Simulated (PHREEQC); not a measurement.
Part of a PHREEQC output (ion-association model, wateq4f.dat) (species under 1e-09 mol/kgw left out):

```
Initial solution 1.

-----------------------------Solution composition------------------------------

	Elements           Molality       Moles

	Ag                3.000e-03   3.000e-03
	S(6)              1.500e-03   1.500e-03

----------------------------Description of solution----------------------------

                                       pH  =   6.971      Charge balance
                                       pe  =   4.000
                        Activity of water  =   1.000
                 Ionic strength (mol/kgw)  =   4.376e-03
                       Mass of water (kg)  =   1.000e+00
                 Total alkalinity (eq/kg)  =  -5.810e-19
                       Temperature (°C)  =  25.00
                  Electrical balance (eq)  =  -2.757e-14
 Percent error, 100*(Cat-|An|)/(Cat+|An|)  =  -0.00
                               Iterations  =   4
                                  Total H  = 1.110124e+02
                                  Total O  = 5.551222e+01

----------------------------Distribution of species----------------------------

                                               Log       Log       Log    mole V
   Species          Molality    Activity  Molality  Activity     Gamma  cm³/mol

   H+              1.141e-07   1.069e-07    -6.943    -6.971    -0.028      0.00
   OH-             1.006e-07   9.363e-08    -6.997    -7.029    -0.031     (0)
   H2O             5.551e+01   9.999e-01     1.744    -0.000     0.000     18.07
Ag            3.000e-03
   Ag+             2.938e-03   2.736e-03    -2.532    -2.563    -0.031     (0)
   AgSO4-          6.220e-05   5.792e-05    -4.206    -4.237    -0.031     (0)
   AgOH            2.556e-08   2.559e-08    -7.592    -7.592     0.000     (0)
S(6)          1.500e-03
   SO4-2           1.438e-03   1.086e-03    -2.842    -2.964    -0.122     (0)
   AgSO4-          6.220e-05   5.792e-05    -4.206    -4.237    -0.031     (0)
   HSO4-           1.211e-08   1.129e-08    -7.917    -7.947    -0.031     (0)

------------------------------Saturation indices-------------------------------

  Phase               SI** log IAP   log K(298 K,   1 atm)

  Ag2O             -3.76      8.82   12.58  Ag2O
  AgMetal           6.95     -6.56  -13.51  Ag
  H2(g)           -21.94    -25.09   -3.15  H2
  H2O(g)           -1.51     -0.00    1.51  H2O
  O2(g)           -39.30    -42.20   -2.89  O2

**For a gas, SI = log10(fugacity). Fugacity = pressure * phi / 1 atm.
  For ideal gases, phi = 1.
```

What share of the Ag does its main species hold, and what mean charge does dissolved Ag carry?

Ag+ holds 98 % of the Ag; over all its species the charge per Ag is 0.96.

Precipitation was switched off in this run. Rows of some solids may be left out of the saturation table. The pe isn't typed and stays at its default of 4, so the indices of metals, sulfur and redox gases mean little.
